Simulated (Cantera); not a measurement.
Predominance diagram of Li at 1102 °C against the partial pressures of N2 and Cl2 (log10, bar). Source: NASA polynomial tables (part measured, part estimated), evaluated in Cantera. Candidates: Li(l), LiCl(l). Only these pure phases compete in this equilibrium. 

**Question.** Which phase is stable at these pairs, and which metal-bearing vapour leads over it? (1, -3.3); (-4.3, 1); (0.4, -7.7); (-11.4, -7.7); (-10.2, -20.7); (-4.3, -9.8); (-10.2, -14.2)

**Answer.** 
```tsv
log p(N2)	log p(Cl2)	phase	chief vapour	log p (bar)
1	-3.3	LiCl(l)	LiCl	-1.2
-4.3	1	LiCl(l)	LiCl	-1.2
0.4	-7.7	LiCl(l)	LiCl	-1.2
-11.4	-7.7	LiCl(l)	LiCl	-1.2
-10.2	-20.7	LiCl(l)	LiCl	-1.2
-4.3	-9.8	LiCl(l)	LiCl	-1.2
-10.2	-14.2	LiCl(l)	LiCl	-1.2
```
